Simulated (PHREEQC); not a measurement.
Solution (25 °C): 0.036 mol/kgw SrCl2, 0.21 mol/kgw Na2SO4 and 0.00014 mol/kgw MgSO4. Closed to the air; pH follows from the charge balance.

Equilibrium calculation in PHREEQC: ion-association model, phreeqc.dat.

Task: Give the saturation index SI = log(IAP/K) of Halite (NaCl), Celestite (SrSO4), before anything precipitates. Which could form?

Result: Halite -3.48; Celestite +2.71. Supersaturated: Celestite.

A positive SI says that a solid can form, not how fast.
